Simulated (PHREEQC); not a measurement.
PHREEQC input (ion-association model, phreeqc.dat):

```
SOLUTION 1
  temp 25
  units mol/kgw
  pH 7 charge
  Cl 0.07448
  Na 0.074
  Ca 0.00024
END
```

Output:

```
Initial solution 1.

-----------------------------Solution composition------------------------------

	Elements           Molality       Moles

	Ca                2.400e-04   2.400e-04
	Cl                7.448e-02   7.448e-02
	Na                7.400e-02   7.400e-02

----------------------------Description of solution----------------------------

                                       pH  =   6.983      Charge balance
                                       pe  =   4.000
    Specific Conductance (µS/cm,  25°C)  = 7988
                        Density (g/cm³)  =   1.00011
                               Volume (L)  =   1.00424
                        Activity of water  =   0.997
                 Ionic strength (mol/kgw)  =   7.472e-02
                       Mass of water (kg)  =   1.000e+00
                 Total alkalinity (eq/kg)  =  -1.087e-17
                       Temperature (°C)  =  25.00
                  Electrical balance (eq)  =  -7.338e-15
 Percent error, 100*(Cat-|An|)/(Cat+|An|)  =  -0.00
                               Iterations  =   4
                                  Total H  = 1.110124e+02
                                  Total O  = 5.550622e+01

----------------------------Distribution of species----------------------------

                                               Log       Log       Log    mole V
   Species          Molality    Activity  Molality  Activity     Gamma  cm³/mol

   H+              1.242e-07   1.040e-07    -6.906    -6.983    -0.077      0.00
   OH-             1.240e-07   9.710e-08    -6.907    -7.013    -0.106     -3.80
   H2O             5.551e+01   9.975e-01     1.744    -0.001     0.000     18.07
Ca            2.400e-04
   Ca+2            2.400e-04   1.018e-04    -3.620    -3.992    -0.373    -17.52
   CaOH+           2.031e-10   1.621e-10    -9.692    -9.790    -0.098     (0)
Cl            7.448e-02
   Cl-             7.448e-02   5.864e-02    -1.128    -1.232    -0.104     18.30
H(0)          1.504e-25
   H2              7.522e-26   7.653e-26   -25.124   -25.116     0.007     28.61
Na            7.400e-02
   Na+             7.400e-02   5.934e-02    -1.131    -1.227    -0.096     -1.15
   NaOH            5.663e-19   5.762e-19   -18.247   -18.239     0.007     (0)
O(0)          0.000e+00
   O2              0.000e+00   0.000e+00   -42.157   -42.150     0.007     30.40

------------------------------Saturation indices-------------------------------

  Phase               SI** log IAP   log K(298 K,   1 atm)

  H2(g)           -22.02    -25.12   -3.10  H2
  H2O(g)           -1.50     -0.00    1.50  H2O
  Halite           -4.03     -2.46    1.57  NaCl
  O2(g)           -39.26    -42.15   -2.89  O2

**For a gas, SI = log10(fugacity). Fugacity = pressure * phi / 1 atm.
  For ideal gases, phi = 1.
```

No solid was allowed to form. Complexes and solids missing from the database can't appear. Rows of some solids may be left out of the saturation table. The pe isn't typed and stays at its default of 4, so the indices of metals, sulfur and redox gases mean little.
